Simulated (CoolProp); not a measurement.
The fluid at 330.18 K and 1.52 MPa is throttled through a valve to 0.243 MPa with no heat exchange. The same conditions are run with several fluids, on thermodynamics alone (safety and materials aside).

Computed with CoolProp (reference Helmholtz-energy equation of state of each fluid (carbonyl sulfide: Lemmon 2006; CHF3 (R23): Penoncello 2003; hydrogen chloride: Thol 2018; CF4 (R14): Platzer 1990; sulfur hexafluoride: Guder 2009)). The equations of Platzer and Polt are older, rougher fits.

```tsv
fluid	temperature change (K)	final density (kg/m³)
carbonyl sulfide	-23.0	5.86
CHF3 (R23)	-12.9	6.55
hydrogen chloride	-16.5	3.44
CF4 (R14)	-5.6	7.98
sulfur hexafluoride	-10.2	13.6
```
